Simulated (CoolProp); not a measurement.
The fluid at 293.15 K and 2.13 MPa is compressed adiabatically to 15.9 MPa with isentropic efficiency 1. The same conditions are run with several fluids, on thermodynamics alone (safety and materials aside).

The numbers come from the reference Helmholtz-energy equation of state of each fluid (dry air: Lemmon 2000; CHF3 (R23): Penoncello 2003; nitrous oxide: Lemmon 2006; methane: Setzmann 1991; CF4 (R14): Platzer 1990) in CoolProp. The equations of Platzer and Polt are older, rougher fits. Blends and air are pseudo-pure fits.

**Question.** Rank dry air, CHF3 (R23), nitrous oxide, methane, CF4 (R14) by work (kJ/kg), highest first.

**Answer.** methane (379), dry air (234), nitrous oxide (119), CHF3 (R23) (64.3), CF4 (R14) (59.2)

| fluid | final temperature (K) | final density (kg/m³) |
|---|---|---|
| dry air | 522.7 | 99.4 |
| CHF3 (R23) | 425.7 | 410 |
| nitrous oxide | 464.4 | 215 |
| methane | 461.5 | 66.1 |
| CF4 (R14) | 399.3 | 443 |
